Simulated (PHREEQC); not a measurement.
Predominance of Al at 25 °C: total Al 0.0003 mol/kgw, in an inert sodium salt; pH is set by adding NaOH or an inert acid, and the ionic strength runs from 0.10 to 0.63 mol/kgw over the map. No CO2 enters from the air. The second axis is log10 of total S(6) in mol/kgw; Al is present as Al, under 0.21 atm of O2. Solids allowed: Gibbsite, Basaluminite. Others were left out.  Each point names the form that holds most of the Al.

Equilibrium calculation in PHREEQC: ion-association model, wateq4f.dat.

```
log total S(6) | pH from 1 to 9 in steps of 0.5
  -0.9 | C  C  C  C  C  C  C  C  A  A  A  A  A  A  A  A  A
  -1.4 | B  C  C  C  C  C  C  C  A  A  A  A  A  A  A  A  A
  -1.9 | B  B  C  C  C  C  C  A  A  A  A  A  A  A  A  A  A
  -2.4 | B  B  B  B  B  B  B  A  A  A  A  A  A  A  A  A  A
  -2.9 | B  B  B  B  B  B  B  A  A  A  A  A  A  A  A  A  A
  -3.4 | B  B  B  B  B  B  B  A  A  A  A  A  A  A  A  A  A
  -3.9 | B  B  B  B  B  B  B  A  A  A  A  A  A  A  A  A  A
  -4.4 | B  B  B  B  B  B  B  A  A  A  A  A  A  A  A  A  A
  -4.9 | B  B  B  B  B  B  B  A  A  A  A  A  A  A  A  A  A
  -5.4 | B  B  B  B  B  B  B  A  A  A  A  A  A  A  A  A  A
  -5.9 | B  B  B  B  B  B  B  A  A  A  A  A  A  A  A  A  A
  -6.4 | B  B  B  B  B  B  B  A  A  A  A  A  A  A  A  A  A
  -6.9 | B  B  B  B  B  B  B  A  A  A  A  A  A  A  A  A  A
```

Key: A = Gibbsite (solid), B = Al+3, C = AlSO4+.

Phases and species missing from the database can't appear, and slow reactions may keep a real system off this map.
